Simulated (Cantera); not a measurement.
Source: NASA polynomial tables (part measured, part estimated), evaluated in Cantera. Values are per mole of reaction as written; species without (g) are pure solids or liquids, kept so even where they would boil at 1 bar. ZrN: taken at fixed stoichiometry.

Between 1598 and 2648 K, where is each reaction favourable under standard conditions?
- 5 NO2(g) + 3 ZrN → 3 ZrO2(g) + 4 N2O(g)
- 4 N(g) + ZrO2(g) → 2 N2O(g) + Zr


- 5 NO2(g) + 3 ZrN → 3 ZrO2(g) + 4 N2O(g): ΔG° is -188 kJ at 1598 K and -528 kJ at 2648 K; it stays negative (K > 1). ΔH° is 291 kJ and ΔS° 310 J/K at 2648 K.
- 4 N(g) + ZrO2(g) → 2 N2O(g) + Zr: ΔG° is -772 kJ at 1598 K and -342 kJ at 2648 K; it stays negative (K > 1). ΔH° is -1401 kJ and ΔS° -400 J/K at 2648 K.
